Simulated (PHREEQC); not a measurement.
Part of a PHREEQC output (ion-association model, wateq4f.dat) (species under 1e-09 mol/kgw left out):

```
Initial solution 1.

-----------------------------Solution composition------------------------------

	Elements           Molality       Moles

	Cl                1.460e-05   1.460e-05
	Cu(2)             5.300e-06   5.300e-06
	Na                1.240e-06   1.240e-06
	Ni                1.800e-05   1.800e-05
	P                 6.200e-07   6.200e-07
	Pb                2.000e-06   2.000e-06
	S(6)              1.800e-05   1.800e-05

----------------------------Description of solution----------------------------

                                       pH  =   6.321      Charge balance
                                       pe  =   4.000
                        Activity of water  =   1.000
                 Ionic strength (mol/kgw)  =   9.373e-05
                       Mass of water (kg)  =   1.000e+00
                 Total alkalinity (eq/kg)  =   6.200e-07
                       Temperature (°C)  =  20.00
                  Electrical balance (eq)  =   7.047e-19
 Percent error, 100*(Cat-|An|)/(Cat+|An|)  =   0.00
                               Iterations  =   6
                                  Total H  = 1.110124e+02
                                  Total O  = 5.550629e+01

----------------------------Distribution of species----------------------------

                                               Log       Log       Log    mole V
   Species          Molality    Activity  Molality  Activity     Gamma  cm³/mol

   H+              4.824e-07   4.772e-07    -6.317    -6.321    -0.005      0.00
   OH-             1.439e-08   1.423e-08    -7.842    -7.847    -0.005     (0)
   H2O             5.551e+01   1.000e+00     1.744    -0.000     0.000     18.05
Cl            1.460e-05
   Cl-             1.460e-05   1.444e-05    -4.836    -4.841    -0.005     (0)
Cu(2)         5.300e-06
   Cu+2            4.765e-06   4.558e-06    -5.322    -5.341    -0.019     (0)
   Cu(OH)2         4.183e-07   4.183e-07    -6.379    -6.379     0.000     (0)
   CuOH+           9.660e-08   9.553e-08    -7.015    -7.020    -0.005     (0)
   CuSO4           1.540e-08   1.540e-08    -7.813    -7.813     0.000     (0)
   Cu2(OH)2+2      2.520e-09   2.410e-09    -8.599    -8.618    -0.019     (0)
Na            1.240e-06
   Na+             1.240e-06   1.226e-06    -5.907    -5.911    -0.005     (0)
Ni            1.800e-05
   Ni+2            1.794e-05   1.716e-05    -4.746    -4.765    -0.019     (0)
   NiSO4           5.487e-08   5.487e-08    -7.261    -7.261     0.000     (0)
   NiOH+           3.511e-09   3.472e-09    -8.455    -8.459    -0.005     (0)
P             6.200e-07
   H2PO4-          5.483e-07   5.422e-07    -6.261    -6.266    -0.005     (0)
   HPO4-2          7.168e-08   6.857e-08    -7.145    -7.164    -0.019     (0)
Pb            2.000e-06
   Pb+2            1.906e-06   1.823e-06    -5.720    -5.739    -0.019     (0)
   PbOH+           7.533e-08   7.450e-08    -7.123    -7.128    -0.005     (0)
   PbSO4           1.756e-08   1.757e-08    -7.755    -7.755     0.000     (0)
S(6)          1.800e-05
   SO4-2           1.791e-05   1.713e-05    -4.747    -4.766    -0.019     (0)
   NiSO4           5.487e-08   5.487e-08    -7.261    -7.261     0.000     (0)
   PbSO4           1.756e-08   1.757e-08    -7.755    -7.755     0.000     (0)
   CuSO4           1.540e-08   1.540e-08    -7.813    -7.813     0.000     (0)

------------------------------Saturation indices-------------------------------

  Phase               SI** log IAP   log K(293 K,   1 atm)

  Anglesite        -2.69    -10.51   -7.82  PbSO4
  Antlerite        -3.79      4.50    8.29  Cu3(OH)4SO4
  Atacamite        -4.13      3.44    7.57  Cu2(OH)3Cl
  Brochantite      -3.54     11.80   15.34  Cu4(OH)6SO4
  Bunsenite        -4.87      7.88   12.75  NiO
  Chalcanthite     -7.45    -10.11   -2.66  CuSO4:5H2O
  Clpyromorphite   11.20    -73.23  -84.43  Pb5(PO4)3Cl
  Cotunnite       -10.58    -15.42   -4.84  PbCl2
  Cu(OH)2          -1.53      7.30    8.83  Cu(OH)2
  Cu3(PO4)2        -5.64    -42.49  -36.85  Cu3(PO4)2
  Cu3(PO4)2:3H2O   -7.37    -42.49  -35.12  Cu3(PO4)2:3H2O
  CuOCuSO4        -14.78     -2.81   11.97  CuO:CuSO4
  CuSO4           -13.34    -10.11    3.24  CuSO4
  H2(g)           -20.64    -23.77   -3.13  H2
  H2O(g)           -1.64     -0.00    1.64  H2O
  Halite          -12.32    -10.75    1.57  NaCl
  Hxypyromorphite   0.72    -62.07  -62.79  Pb5(PO4)3OH
  Langite          -5.49     11.80   17.29  Cu4(OH)6SO4:H2O
  Larnakite        -3.40     -3.60   -0.20  PbO:PbSO4
  Litharge         -6.02      6.90   12.92  PbO
  Massicot         -6.22      6.90   13.12  PbO
  Melanothallite  -18.91    -15.02    3.88  CuCl2
  Minium          -33.62     41.35   74.97  Pb3O4
  Mirabilite      -15.24    -16.59   -1.35  Na2SO4:10H2O
  Morenosite       -7.13     -9.53   -2.40  NiSO4:7H2O
  Ni(OH)2          -2.54      7.88   10.42  Ni(OH)2
  Ni3(PO4)2        -9.46    -40.76  -31.30  Ni3(PO4)2
  Ni4(OH)6SO4     -17.90     14.10   32.00  Ni4(OH)6SO4
  O2(g)           -43.63    -46.48   -2.85  O2
  Pb(OH)2          -1.42      6.90    8.32  Pb(OH)2
  Pb2O(OH)2       -12.39     13.81   26.20  PbO:Pb(OH)2
  Pb2O3           -26.59     34.45   61.04  Pb2O3
  Pb3O2SO4         -7.36      3.30   10.66  PbSO4:2PbO
  Pb4(OH)6SO4     -10.90     10.20   21.10  Pb4(OH)6SO4
  Pb4O3SO4        -12.33     10.21   22.54  PbSO4:3PbO
  PbHPO4           -1.36    -12.90  -11.55  PbHPO4
  PbMetal         -18.00    -13.74    4.26  Pb
  PbO:0.3H2O       -6.08      6.90   12.98  PbO:0.33H2O
  Plattnerite     -22.64     27.55   50.18  PbO2
  Retgersite       -7.48     -9.53   -2.05  NiSO4:6H2O
  Tenorite         -0.51      7.30    7.81  CuO
  Thenardite      -16.42    -16.59   -0.17  Na2SO4
  Tsumebite        -1.30    -11.09   -9.79  Pb2CuPO4(OH)3:3H2O

**For a gas, SI = log10(fugacity). Fugacity = pressure * phi / 1 atm.
  For ideal gases, phi = 1.
```

Q: What share of the P does its main species hold, and what mean charge does dissolved P carry?

A: H2PO4- holds 88 % of the P; over all its species the charge per P is -1.12.

This is a speciation only: nothing precipitates in the calculation. The solution is supersaturated, for example in Clpyromorphite, Hxypyromorphite, so a real one may precipitate; this is no full list. Complexes and solids missing from the database can't appear. H3PO4, which wateq4f.dat lacks, is added to it with the constant of phreeqc.dat. The database has no phosphate complexes of Pb, Cu, Ni. Rows of some solids may be left out of the saturation table. The pe isn't typed and stays at its default of 4, so the indices of metals, sulfur and redox gases mean little.
